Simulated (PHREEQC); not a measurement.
Synthetic water in mg/L, 20 °C, pH 6.64, pe 12.8:

| constituent | mg/L |
|---|---|
| Na | 0.0247 |
| K | 0.00935 |
| Ca | 0.0165 |
| Mg | 0.0352 |
| Cl | 0.126 |
| S(6) as SO4 | 0.0542 |
| Alkalinity as HCO3 | 0.0197 |
| Si as SiO2 | 0.00077 |

Valence states are taken as typed.

The numbers come from PHREEQC with the ion-association model, phreeqc.dat.

Give the saturation index SI = log(IAP/K) of Chalcedony (SiO2), Quartz (SiO2), SiO2(a) (SiO2), before anything precipitates. Which could form?

Chalcedony -4.28; Quartz -3.84; SiO2(a) -5.14. All of them are undersaturated.

A positive SI says that a solid can form, not how fast.
